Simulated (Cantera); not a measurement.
Predominance diagram of K at 777 °C against the partial pressures of O₂ and SO₂ (log10, bar). Standard-state values (1 bar) from the NASA 1993 polynomials, evaluated with Cantera. Candidates: K(l), K₂S(s), K₂S(s), K₂SO₄(s). Only these pure phases compete in this equilibrium. Not in the tables: pyrosulfates.

Which phase is stable at these pairs, and which metal-bearing vapour leads over it? (-17.3, -8.1); (-5.7, -8.1); (-10.7, -13); (-20.7, -8.1); (-15.7, -1.6); (1, -11.4); (-15.7, -8.1)


```json
[
 {"log p(O₂)": "-17.3", "log p(SO₂)": "-8.1", "phase": "K₂SO₄(s)", "chief vapour": "K", "log p (bar)": "-5.1"},
 {"log p(O₂)": "-5.7", "log p(SO₂)": "-8.1", "phase": "K₂SO₄(s)", "chief vapour": "K₂SO₄", "log p (bar)": "-8.1"},
 {"log p(O₂)": "-10.7", "log p(SO₂)": "-13", "phase": "K₂SO₄(s)", "chief vapour": "K", "log p (bar)": "-5.9"},
 {"log p(O₂)": "-20.7", "log p(SO₂)": "-8.1", "phase": "K₂S(s)", "chief vapour": "K", "log p (bar)": "-6.6"},
 {"log p(O₂)": "-15.7", "log p(SO₂)": "-1.6", "phase": "K₂SO₄(s)", "chief vapour": "K₂SO₄", "log p (bar)": "-8.1"},
 {"log p(O₂)": "1", "log p(SO₂)": "-11.4", "phase": "K₂SO₄(s)", "chief vapour": "K₂SO₄", "log p (bar)": "-8.1"},
 {"log p(O₂)": "-15.7", "log p(SO₂)": "-8.1", "phase": "K₂SO₄(s)", "chief vapour": "K", "log p (bar)": "-5.9"}
]
```
